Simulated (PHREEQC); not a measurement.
Make-up at 25 °C: 97 mmol/kgw MnSO4, 0.42 mmol/kgw NaF and 2.9 mmol/kgw Na2SO4. Closed to the air; pH follows from the charge balance.

Computed with PHREEQC (ion-association model, wateq4f.dat).

Question: Give the saturation index SI = log(IAP/K) of Pyrochroite (Mn(OH)2), Mirabilite (Na2SO4:10H2O), before anything precipitates. Which could form?

Answer: Pyrochroite -4.18; Mirabilite -5.45. All of them are undersaturated. (pH 6.40.)
